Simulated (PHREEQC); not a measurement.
PHREEQC input (ion-association model, phreeqc.dat):

```
SOLUTION 1
  temp 60
  units mmol/kgw
  pH 7 charge
END
USE solution 1
INCREMENTAL_REACTIONS true
KINETICS 1
  Quartz
    -formula SiO2
    -m0 0.049
    -parms 2.7 1
  -steps 500000 292000 468000 730000 1.16e+06 1.85e+06 2.92e+06 4.68e+06 7.3e+06 1.16e+07 1.85e+07 2.92e+07 4.68e+07 7.3e+07 1.16e+08 1.85e+08
  -cvode true
EQUILIBRIUM_PHASES 1
  CO2(g) -0.5 10
  O2(g) -0.68 10
SELECTED_OUTPUT 1
  -reset false
  -pH true
  -pe true
  -ionic_strength true
  -water true
  -kinetic_reactants Quartz
  -totals C Si C(-4) C(4)
  -molalities H+ H4SiO4 CO3-2 OH- O2 HCO3- CO2 (CO2)2 H3SiO4- H2SiO4-2
  -saturation_indices Quartz
PRINT
  -reset false
END
```

Selected output (columns that matter, 16 of 16 rows; time (s) added in front):

```
time (s)	pH	mu	Si	m_H4SiO4	si_Quartz	k_Quartz	dk_Quartz
500000	4.2874	5.2055e-05	6.09e-08	6.0899e-08	-3.6961	0.049	-6.09e-08
792000	4.2874	5.2055e-05	9.6462e-08	9.6461e-08	-3.4964	0.049	-3.5562e-08
1.26e+06	4.2874	5.2055e-05	1.5345e-07	1.5345e-07	-3.2948	0.049	-5.6985e-08
1.99e+06	4.2874	5.2055e-05	2.423e-07	2.423e-07	-3.0964	0.049	-8.8858e-08
3.15e+06	4.2874	5.2055e-05	3.8344e-07	3.8344e-07	-2.8971	0.049	-1.4114e-07
5e+06	4.2874	5.2055e-05	6.0839e-07	6.0838e-07	-2.6966	0.048999	-2.2494e-07
7.92e+06	4.2874	5.2055e-05	9.6309e-07	9.6308e-07	-2.4971	0.048999	-3.547e-07
1.26e+07	4.2874	5.2055e-05	1.5307e-06	1.5307e-06	-2.2959	0.048998	-5.6764e-07
1.99e+07	4.2874	5.2055e-05	2.414e-06	2.414e-06	-2.098	0.048998	-8.8324e-07
3.15e+07	4.2874	5.2055e-05	3.8121e-06	3.8121e-06	-1.8996	0.048996	-1.3981e-06
5e+07	4.2874	5.2055e-05	6.0285e-06	6.0285e-06	-1.7005	0.048994	-2.2164e-06
7.92e+07	4.2874	5.2055e-05	9.4933e-06	9.4932e-06	-1.5033	0.048991	-3.4648e-06
1.26e+08	4.2874	5.2055e-05	1.4962e-05	1.4962e-05	-1.3058	0.048985	-5.4688e-06
1.99e+08	4.2874	5.2055e-05	2.3289e-05	2.3289e-05	-1.1136	0.048977	-8.3273e-06
3.15e+08	4.2874	5.2055e-05	3.6028e-05	3.6028e-05	-0.9241	0.048964	-1.2738e-05
5e+08	4.2874	5.2055e-05	5.515e-05	5.5149e-05	-0.7392	0.048945	-1.9122e-05
```

At this temperature some constants are extrapolated from 25 °C, and those without enthalpy data are left unchanged.
